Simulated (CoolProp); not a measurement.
A single-stage vapour-compression cycle with the fluid: evaporating at 259.15 K (dew point), condensing at 295.15 K (bubble point), superheat 10 K, subcooling 0 K, compressor efficiency 0.85, no pressure losses. The same conditions are run with several fluids, on thermodynamics alone (safety and materials aside).

Computed with CoolProp (reference Helmholtz-energy equation of state of each fluid (R410A: Lemmon 2003; R1336mzz(E): Akasaka 2023; R1234ze(E): Thol 2016; isopentane: Lemmon 2006; R142b: Lemmon 2006; R141b: Lemmon 2006)). Blends and air are pseudo-pure fits.

```csv
fluid,cooling COP,pressure ratio,discharge temperature (K),refrigerating effect (kJ/kg),volumetric capacity (kJ/m³)
R410A,4.94,3.07,328.3,192,3450
R1336mzz(E),5.20,4.57,?,128,?
R1234ze(E),5.20,3.63,309.2,153,1020
isopentane,5.41,4.55,306.7,310,183
R142b,5.36,3.72,316.4,189,723
R141b,5.49,4.93,?,210,?
```

### Question
What belongs in the gaps?

### Answer

- R1336mzz(E), discharge temperature (K): 303.1
- R1336mzz(E), volumetric capacity (kJ/m³): 365
- R141b, discharge temperature (K): 321.7
- R141b, volumetric capacity (kJ/m³): 158
